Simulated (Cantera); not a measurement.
Cantera run:

```python
import numpy as np
import cantera as ct

gas_names = """
    C CF CF2 CF3 CF4 CH CHF3 CH2 CH2F2 CH3 CH3F CH4 C2 C2F2 C2F4 C2H C2HF C2H2,acetylene C2H2,vinylidene
    C2H3,vinyl C2H4 C2H5 C2H6 C3 C3H3,propargyl C3H4,allene C3H4,propyne C3H4,cyclo- C3H5,allyl
    C3H6,propylene C3H6,cyclo- C3H7,n-propyl C3H7,i-propyl C3H8 C4 C4H2 C4H4,1,3-cyclo- C4H6,butadiene
    C4H6,2-butyne C4H6,cyclo- C4H8,1-butene C4H8,cis2-buten C4H8,tr2-butene C4H8,isobutene C4H8,cyclo-
    C4H9,n-butyl C4H9,i-butyl C4H9,s-butyl C4H9,t-butyl C4H10,isobutane C4H10,n-butane C5 C5H6,1,3cyclo-
    C5H8,cyclo- C5H10,1-pentene C5H10,cyclo- C5H11,pentyl C5H11,t-pentyl C5H12,n-pentane C5H12,i-pentane
    CH3C(CH3)2CH3 C6H2 C6H5,phenyl C6H6 C6H10,cyclo- C6H12,1-hexene C6H12,cyclo- C6H13,n-hexyl
    C7H7,benzyl C7H8 C7H14,1-heptene C7H15,n-heptyl C7H16,n-heptane C8H8,styrene C8H10,ethylbenz
    C8H16,1-octene C8H17,n-octyl C8H18,isooctane C8H18,n-octane C9H19,n-nonyl C10H8,naphthale
    C10H21,n-decyl C12H9,o-bipheny C12H10,bipheny F F2 H HF H2 H2F2 H3F3 H4F4 H5F5 H6F6 H7F7
""".split()
cond_names = """
    C(gr) C6H6(L) C7H8(L) C8H18(L),n-octa
""".split()


def load(file, names, dense=False):
    # The tables refer to 1 bar. Condensed volumes are neglected.
    table = {s.name: s for s in ct.Species.list_from_file(file)}
    out = []
    for n in names:
        d = dict(table[n].input_data)
        d["thermo"] = dict(d["thermo"], **{"reference-pressure": 1e5})
        if dense:
            d["equation-of-state"] = {"model": "constant-volume", "density": "1e6 g/cm^3"}
        out.append(ct.Species.from_dict(d))
    return out


gas = ct.Solution(thermo="ideal-gas", species=load("nasa_gas.yaml", gas_names))
cond = {s.name: ct.Solution(thermo="fixed-stoichiometry", species=[s], name=s.name)
        for s in load("nasa_condensed.yaml", cond_names, dense=True)}
atoms = {
    'c-C4F8': {'C': 4, 'F': 8},
    'CH4': {'C': 1, 'H': 4},
}
top_T = {'C(gr)': 4500}  # K; cautious upper limits of use, not melting points


def equilibrate(T, P, feed):
    n = {}
    for name, mol in feed.items():
        for a, k in atoms[name].items():
            n[a] = n.get(a, 0.0) + k * mol
    gas.TPX = T, P, n
    mass = sum(n.values()) * gas.mean_molecular_weight
    gas.equilibrate("TP")
    valid = [c for c in cond.values() if c.min_temp <= T <= top_T.get(c.name, c.max_temp)]
    mix = ct.Mixture([(gas, mass / gas.mean_molecular_weight)] + [(c, 0.0) for c in valid])
    mix.T, mix.P = T, P
    mix.equilibrate("TP", solver="vcs", rtol=1e-11, max_steps=5000)
    return mix


results = []
feed = {'c-C4F8': 1, 'CH4': 0.86}  # mol
P = 82  # Pa
for T in [1173, 1273, 1373, 1473, 1573, 1673, 1773, 1873, 1973, 2073]:
    mix = equilibrate(T, P, feed)
    results.append((T, P, feed, dict(zip(mix.species_names, mix.species_moles))))

top = {s: max(r[3][s] / sum(r[3][g] for g in gas_names) for r in results) for s in gas_names}
cols = sorted((s for s in top if top[s] > 1e-06), key=lambda s: -top[s])[:6]
seen = [c for c in cond_names if any(r[3].get(c, 0) > 1e-12 for r in results)]
print("log10 of partial pressures in bar; condensed amounts in mol")
print(f"{'T/K':>10s}" + "".join(f"{s[:9]:>10s}" for s in cols + seen))
for T, P, feed, n in results:
    ng = sum(n[g] for g in gas_names)
    print(f"{T:10.4g}" + "".join(f"{np.log10(max(n[s] / ng * P / 1e5, 1e-99)):10.3f}" for s in cols)
          + "".join(f"{n.get(c, 0):10.4g}" for c in seen))
```

Result:

```
log10 of partial pressures in bar; condensed amounts in mol
       T/K        HF       CF4         F       CF2       CF3        CF     C(gr)
      1173    -3.210    -3.690    -9.699    -8.938    -9.479   -15.129      3.72
      1273    -3.210    -3.690    -8.592    -7.954    -8.682   -13.427      3.72
      1373    -3.211    -3.690    -7.647    -7.116    -8.002   -11.974      3.72
      1473    -3.211    -3.691    -6.830    -6.393    -7.416   -10.720     3.719
      1573    -3.211    -3.693    -6.117    -5.765    -6.907    -9.628     3.716
      1673    -3.213    -3.702    -5.490    -5.217    -6.465    -8.669     3.707
      1773    -3.220    -3.728    -4.939    -4.741    -6.086    -7.825     3.683
      1873    -3.237    -3.799    -4.458    -4.341    -5.785    -7.083     3.633
      1973    -3.275    -3.974    -4.054    -4.038    -5.598    -6.446     3.561
      2073    -3.332    -4.372    -3.748    -3.886    -5.610    -5.931     3.558
```

Cantera equilibrium calculation (NASA polynomials, part measured and part estimated; ideal gas, pure solids and liquids). The feed counts by its element totals alone. Gases not in the tables: C2F6 and larger saturated fluorocarbons.
